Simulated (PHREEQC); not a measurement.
Part of a PHREEQC output (ion-association model, wateq4f.dat) (species under 1e-09 mol/kgw left out):

```
Initial solution 1.

-----------------------------Solution composition------------------------------

	Elements           Molality       Moles

	Br                3.000e-04   3.000e-04
	Cl                4.200e-03   4.200e-03
	K                 3.000e-04   3.000e-04
	Na                2.400e-04   2.400e-04
	Pb                2.100e-03   2.100e-03
	S(6)              1.200e-04   1.200e-04

----------------------------Description of solution----------------------------

                                       pH  =   5.276      Charge balance
                                       pe  =   4.000
                        Activity of water  =   1.000
                 Ionic strength (mol/kgw)  =   6.452e-03
                       Mass of water (kg)  =   1.000e+00
                 Total alkalinity (eq/kg)  =   1.463e-18
                       Temperature (°C)  =  10.00
                  Electrical balance (eq)  =   6.923e-17
 Percent error, 100*(Cat-|An|)/(Cat+|An|)  =   0.00
                               Iterations  =   7
                                  Total H  = 1.110124e+02
                                  Total O  = 5.550670e+01

----------------------------Distribution of species----------------------------

                                               Log       Log       Log    mole V
   Species          Molality    Activity  Molality  Activity     Gamma  cm³/mol

   H+              5.707e-06   5.297e-06    -5.244    -5.276    -0.032      0.00
   H2O             5.551e+01   9.999e-01     1.744    -0.000     0.000     18.02
Br            3.000e-04
   Br-             2.826e-04   2.601e-04    -3.549    -3.585    -0.036     (0)
   PbBr+           1.740e-05   1.602e-05    -4.759    -4.795    -0.036     (0)
   PbBr2           2.517e-09   2.520e-09    -8.599    -8.599     0.001     (0)
Cl            4.200e-03
   Cl-             4.051e-03   3.724e-03    -2.392    -2.429    -0.037     (0)
   PbCl+           1.473e-04   1.356e-04    -3.832    -3.868    -0.036     (0)
   PbCl2           1.073e-06   1.075e-06    -5.969    -5.969     0.001     (0)
   PbCl3-          3.133e-09   2.884e-09    -8.504    -8.540    -0.036     (0)
K             3.000e-04
   K+              2.999e-04   2.757e-04    -3.523    -3.560    -0.037     (0)
   KSO4-           8.901e-08   8.211e-08    -7.051    -7.086    -0.035     (0)
Na            2.400e-04
   Na+             2.399e-04   2.210e-04    -3.620    -3.656    -0.036     (0)
   NaSO4-          6.065e-08   5.595e-08    -7.217    -7.252    -0.035     (0)
Pb            2.100e-03
   Pb+2            1.886e-03   1.353e-03    -2.725    -2.869    -0.144     (0)
   PbCl+           1.473e-04   1.356e-04    -3.832    -3.868    -0.036     (0)
   PbSO4           4.242e-05   4.248e-05    -4.372    -4.372     0.001     (0)
   PbBr+           1.740e-05   1.602e-05    -4.759    -4.795    -0.036     (0)
   PbOH+           5.410e-06   4.979e-06    -5.267    -5.303    -0.036     (0)
   PbCl2           1.073e-06   1.075e-06    -5.969    -5.969     0.001     (0)
   Pb2OH+3         3.184e-07   1.508e-07    -6.497    -6.822    -0.324     (0)
   Pb(SO4)2-2      1.735e-08   1.245e-08    -7.761    -7.905    -0.144     (0)
   PbCl3-          3.133e-09   2.884e-09    -8.504    -8.540    -0.036     (0)
   PbBr2           2.517e-09   2.520e-09    -8.599    -8.599     0.001     (0)
S(6)          1.200e-04
   SO4-2           7.738e-05   5.584e-05    -4.111    -4.253    -0.142     (0)
   PbSO4           4.242e-05   4.248e-05    -4.372    -4.372     0.001     (0)
   KSO4-           8.901e-08   8.211e-08    -7.051    -7.086    -0.035     (0)
   NaSO4-          6.065e-08   5.595e-08    -7.217    -7.252    -0.035     (0)
   HSO4-           2.300e-08   2.118e-08    -7.638    -7.674    -0.036     (0)
   Pb(SO4)2-2      1.735e-08   1.245e-08    -7.761    -7.905    -0.144     (0)

------------------------------Saturation indices-------------------------------

  Phase               SI** log IAP   log K(283 K,   1 atm)

  Anglesite         0.75     -7.12   -7.87  PbSO4
  Cotunnite        -2.74     -7.73   -4.99  PbCl2
  H2(g)           -18.55    -21.63   -3.08  H2
  H2O(g)           -1.92     -0.00    1.92  H2O
  Halite           -7.63     -6.08    1.55  NaCl
  Larnakite         0.59      0.56   -0.03  PbO:PbSO4
  Litharge         -5.67      7.68   13.36  PbO
  Massicot         -5.88      7.68   13.56  PbO
  Minium          -36.08     41.60   77.68  Pb3O4
  Mirabilite       -9.71    -11.56   -1.85  Na2SO4:10H2O
  O2(g)           -51.44    -54.21   -2.77  O2
  Pb(OH)2          -1.01      7.68    8.69  Pb(OH)2
  Pb2O(OH)2       -10.83     15.37   26.20  PbO:Pb(OH)2
  Pb2O3           -27.12     33.92   61.04  Pb2O3
  Pb3O2SO4         -2.96      8.24   11.21  PbSO4:2PbO
  Pb4(OH)6SO4      -5.17     15.93   21.10  Pb4(OH)6SO4
  Pb4O3SO4         -7.53     15.93   23.46  PbSO4:3PbO
  PbMetal         -15.12    -10.87    4.25  Pb
  PbO:0.3H2O       -5.30      7.68   12.98  PbO:0.33H2O
  Plattnerite     -25.81     26.23   52.05  PbO2
  Thenardite      -11.41    -11.56   -0.16  Na2SO4

**For a gas, SI = log10(fugacity). Fugacity = pressure * phi / 1 atm.
  For ideal gases, phi = 1.
```

Problem. What share of the Br does its main species hold, and what mean charge does dissolved Br carry?

Solution. Br- holds 94 % of the Br; over all its species the charge per Br is -0.88.

Precipitation was switched off in this run. The solution is supersaturated, for example in Anglesite, Larnakite, so a real one may precipitate; this is no full list. Complexes and solids missing from the database can't appear. At this temperature some constants are extrapolated from 25 °C, and those without enthalpy data are left unchanged. Rows of some solids may be left out of the saturation table. The pe isn't typed and stays at its default of 4, so the indices of metals, sulfur and redox gases mean little. Solids whose constants lack an enthalpy keep their 25 °C log K in the table.
